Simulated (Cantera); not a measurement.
# Thermodynamics of hydrogen reduction and annealing atmospheres, feed FeS2 + H2

Input: 1 mol FeS2, 0.45 mol H2.

Equilibrium computed with Cantera from the NASA thermochemical tables; the gas is ideal and each condensed phase is pure. Candidate condensed phases: Fe, FeS, FeS2, S; 8 gas species. Metal and sulfide melt together well below either melting point, which pure phases cannot show. Mutual solubility and eutectic melting of coexisting phases are not modelled. FeS: taken at fixed stoichiometry. Kinetics and transport are ignored.

Stable condensed phases:

```
T in K \ P in Pa
              10      68     460    3200   22000  150000 1000000
   1898        A       B       C       C       C       C       C
   1798        B       B       C       C       C       C       C
   1698        B       C       C       C       C       C       C
   1598        D       C       C       C       C       C       C
   1498        C       C       C       C       C       C       C
   1398        C       C       C       C       C       C       C
   1298        C       C       C       C       C       C       C
   1198        C       C       C       C       C       C       C
   1098        C       C       C       C       C       C       C
```

A: gas only; B: Fe; C: FeS; D: Fe + FeS.
